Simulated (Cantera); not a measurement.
A Cantera script and what it prints.

```python
import numpy as np
import cantera as ct

gas_names = """
    N H2 OH
""".split()
cond_names = """
    Cr2O3(s) Cr2O3(L) CrN(s)
""".split()


# ... load() reads the species with a 1 bar reference pressure and builds the phases ...
species = {s.name: s for s in load("nasa_gas.yaml", gas_names) + load("nasa_condensed.yaml", cond_names)}
# Each term lists the table entries of one substance; the one whose range holds T is used.
reactions = {
    '4 N(g) + 3 H2(g) + 2 Cr2O3 = 6 OH(g) + 4 CrN':
        [(-4, ['N']), (-3, ['H2']), (-2, ['Cr2O3(s)', 'Cr2O3(L)']), (6, ['OH']), (4, ['CrN(s)'])],
}


def pick(names, T):
    return next(species[n] for n in names if species[n].thermo.min_temp <= T <= species[n].thermo.max_temp)


results = []
for label, terms in reactions.items():
    print(label)
    print("     T/K   dH/kJ  dS/(J/K)   dG/kJ   log10 K")
    for T in [300, 1375, 1425, 1475, 1525, 1575, 1625, 1675, 1725, 1775, 1825]:
        used = [(nu, pick(names, T)) for nu, names in terms]
        dH = sum(nu * s.thermo.h(T) for nu, s in used) / 1e6
        dS = sum(nu * s.thermo.s(T) for nu, s in used) / 1e3
        dG = dH - T * dS / 1e3
        logK = -dG * 1e6 / (ct.gas_constant * T * np.log(10))
        results.append((label, T, dH, dS, dG, logK, [s.name for _, s in used]))
        print(f"{T:8g} {dH:8.1f} {dS:8.1f} {dG:8.1f} {logK:8.2f}")
```

It prints:

```
4 N(g) + 3 H2(g) + 2 Cr2O3 = 6 OH(g) + 4 CrN
     T/K   dH/kJ  dS/(J/K)   dG/kJ   log10 K
     300    146.3     86.3    120.4   -20.97
    1375    114.2     41.2     57.6    -2.19
    1425    113.0     40.3     55.5    -2.04
    1475    111.8     39.5     53.5    -1.90
    1525    110.8     38.8     51.6    -1.77
    1575    109.7     38.1     49.7    -1.65
    1625    108.7     37.5     47.8    -1.54
    1675    107.7     36.9     45.9    -1.43
    1725    106.8     36.4     44.1    -1.33
    1775    105.9     35.9     42.3    -1.24
    1825    105.1     35.4     40.5    -1.16
```

Cantera with NASA thermochemical tables; ideal gases at 1 bar, condensed phases pure. Condensed species are held in their standard states even where they would react or evaporate.
